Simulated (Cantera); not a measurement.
What does this Cantera script print?

```python
import numpy as np
import cantera as ct

gas_names = [...]  # 109 gases of nasa_gas.yaml made of C, Cl, H, Si
cond_names = """
    C(gr) C6H6(L) C7H8(L) C8H18(L),n-octa Si(cr) Si(L) SiC(b)
""".split()


# ... load() reads the species with a 1 bar reference pressure and builds the phases ...
atoms = {
    'CCl4': {'C': 1, 'CL': 4},
    'Si': {'Si': 1},
    'H2': {'H': 2},
}
top_T = {'C(gr)': 4500, 'SiC(b)': 3050}  # K; cautious upper limits of use, not melting points


# ... equilibrate(T, P, feed) seeds the gas with the atoms and calls Mixture.equilibrate('TP', solver="vcs", rtol=1e-11, max_steps=5000) ...
results = []
feed = {'CCl4': 1, 'Si': 1.1, 'H2': 1}  # mol
T = 2925  # K
P = 1333.22  # Pa
mix = equilibrate(T, P, feed)
results.append((T, P, feed, dict(zip(mix.species_names, mix.species_moles))))
x = sorted(zip(gas.X, gas.species_names), reverse=True)
print(f"T = {T:g} K  P = {P:g} Pa  gas = {mix.phase_moles(0):.4g} mol")
print("   x: " + "  ".join(f"{s} {v:.3e}" for v, s in x if v > 1e-06))
print("   condensed (mol): " + ("  ".join(f"{mix.phase(i).name} {mix.phase_moles(i):.4g}"
      for i in range(1, mix.n_phases) if mix.phase_moles(i) > 1e-12) or "none"))
```

Result:

```
T = 2925 K  P = 1333.22 Pa  gas = 6.175 mol
   x: CL 5.122e-01  H 1.662e-01  HCL 1.066e-01  Si 9.367e-02  SiC2 6.226e-02  H2 2.367e-02  SiCL 1.039e-02  SiCL2 9.138e-03  C3 9.005e-03  C 1.748e-03  C2H 1.163e-03  C2H2,acetylene 1.077e-03  Si2C 9.994e-04  C2 9.425e-04  SiC 2.566e-04  SiH 2.523e-04  C5 1.194e-04  C2HCL 1.000e-04  Si2 7.405e-05  CL2 4.973e-05  CCL 2.351e-05  C4 2.337e-05  C4H2 2.043e-05  SiCL3 1.899e-05  CH 1.583e-05  C2H2,vinylidene 2.843e-06  C2CL2 1.617e-06  SiH2 1.556e-06  CH2 1.104e-06
   condensed (mol): none
```

Cantera equilibrium calculation (NASA polynomials, part measured and part estimated; ideal gas, pure solids and liquids). The tables' values for SiCl, CCl, SiCl3 are old estimates; treat these amounts as uncertain.
